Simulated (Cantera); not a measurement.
Source: NASA polynomial tables (part measured, part estimated), evaluated in Cantera. Values are per mole of reaction as written; species without (g) are pure solids or liquids, kept so even where they would boil at 1 bar.

Cr₂N + 3 OH(g) → CrN + 3 H(g) + CrO₃(g), with ΔH° = 251.3 kJ and ΔS° = 31.5 J/K at 300 K.

### Question
How far is the shortcut ΔG° ≈ ΔH°(300 K) − T·ΔS°(300 K) from the full temperature-dependent value at 350, 450, 550, 650, 750 K?

### Answer
```tsv
T (K)	shortcut (kJ)	full (kJ)	difference (kJ)	difference in log10 K
350	240.3	240.3	0.1	-0.01
450	237.2	236.7	0.4	-0.05
550	234.0	232.9	1.2	-0.11
650	230.9	228.7	2.2	-0.17
750	227.7	224.3	3.4	-0.24
```
The shortcut ignores the heat-capacity change of the reaction.
